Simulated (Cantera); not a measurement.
Input (Python, Cantera) and output of one run.

```python
import numpy as np
import cantera as ct

gas_names = """
    CO2 CO O TiO
""".split()
cond_names = """
    Ti3O5(a) Ti3O5(b) Ti3O5(L) C(gr) TiO2(ru) TiO2(L) TiC(s) TiC(L) Ti2O3(a) Ti2O3(b) Ti2O3(L) TiO(a)
    TiO(b) TiO(L)
""".split()


# ... load() reads the species with a 1 bar reference pressure and builds the phases ...
species = {s.name: s for s in load("nasa_gas.yaml", gas_names) + load("nasa_condensed.yaml", cond_names)}
# Each term lists the table entries of one substance; the one whose range holds T is used.
reactions = {
    '2 Ti3O5 + CO2(g) = C + 6 TiO2':
        [(-2, ['Ti3O5(a)', 'Ti3O5(b)', 'Ti3O5(L)']), (-1, ['CO2']), (1, ['C(gr)']), (6, ['TiO2(ru)', 'TiO2(L)'])],
    '5 CO2(g) + 2 TiC = Ti2O3 + 7 CO(g)':
        [(-5, ['CO2']), (-2, ['TiC(s)', 'TiC(L)']), (1, ['Ti2O3(a)', 'Ti2O3(b)', 'Ti2O3(L)']), (7, ['CO'])],
    'TiC + O(g) = TiO(g) + C':
        [(-1, ['TiC(s)', 'TiC(L)']), (-1, ['O']), (1, ['TiO']), (1, ['C(gr)'])],
    '2 C + Ti3O5 = 3 TiO + 2 CO(g)':
        [(-2, ['C(gr)']), (-1, ['Ti3O5(a)', 'Ti3O5(b)', 'Ti3O5(L)']), (3, ['TiO(a)', 'TiO(b)', 'TiO(L)']), (2, ['CO'])],
}


def pick(names, T):
    return next(species[n] for n in names if species[n].thermo.min_temp <= T <= species[n].thermo.max_temp)


results = []
for label, terms in reactions.items():
    print(label)
    print("     T/K   dH/kJ  dS/(J/K)   dG/kJ   log10 K")
    for T in [1350, 1450, 1550, 1650, 1750, 1850, 1950]:
        used = [(nu, pick(names, T)) for nu, names in terms]
        dH = sum(nu * s.thermo.h(T) for nu, s in used) / 1e6
        dS = sum(nu * s.thermo.s(T) for nu, s in used) / 1e3
        dG = dH - T * dS / 1e3
        logK = -dG * 1e6 / (ct.gas_constant * T * np.log(10))
        results.append((label, T, dH, dS, dG, logK, [s.name for _, s in used]))
        print(f"{T:8g} {dH:8.1f} {dS:8.1f} {dG:8.1f} {logK:8.2f}")
```

Result:

```
2 Ti3O5 + CO2(g) = C + 6 TiO2
     T/K   dH/kJ  dS/(J/K)   dG/kJ   log10 K
    1350   -386.6   -228.4    -78.3     3.03
    1450   -389.7   -230.6    -55.4     1.99
    1550   -393.6   -233.2    -32.2     1.08
    1650   -398.4   -236.2     -8.7     0.28
    1750   -403.9   -239.4     15.1    -0.45
    1850   -410.3   -243.0     39.2    -1.11
    1950   -417.6   -246.8     63.7    -1.71
5 CO2(g) + 2 TiC = Ti2O3 + 7 CO(g)
     T/K   dH/kJ  dS/(J/K)   dG/kJ   log10 K
    1350     56.4    375.2   -450.1    17.41
    1450     56.2    375.1   -487.6    17.56
    1550     55.8    374.8   -525.1    17.70
    1650     55.3    374.4   -562.6    17.81
    1750     54.5    374.0   -600.0    17.91
    1850     53.6    373.5   -637.3    18.00
    1950     52.4    372.9   -674.7    18.07
TiC + O(g) = TiO(g) + C
     T/K   dH/kJ  dS/(J/K)   dG/kJ   log10 K
    1350    -25.6     31.7    -68.4     2.64
    1450    -26.9     30.7    -71.5     2.57
    1550    -28.2     29.9    -74.5     2.51
    1650    -29.6     29.0    -77.4     2.45
    1750    -31.0     28.1    -80.3     2.40
    1850    -32.5     27.3    -83.1     2.35
    1950    -34.1     26.5    -85.8     2.30
2 C + Ti3O5 = 3 TiO + 2 CO(g)
     T/K   dH/kJ  dS/(J/K)   dG/kJ   log10 K
    1350    600.2    326.5    159.5    -6.17
    1450    599.5    325.9    126.9    -4.57
    1550    598.8    325.5     94.3    -3.18
    1650    598.1    325.0     61.8    -1.96
    1750    597.5    324.7     29.3    -0.88
    1850    596.9    324.3     -3.1     0.09
    1950    596.3    324.0    -35.5     0.95
```

Standard-state values (1 bar) from the NASA 1993 polynomials, evaluated with Cantera. TiC, TiO: taken at fixed stoichiometry. Condensed species are held in their standard states even where they would react or evaporate.
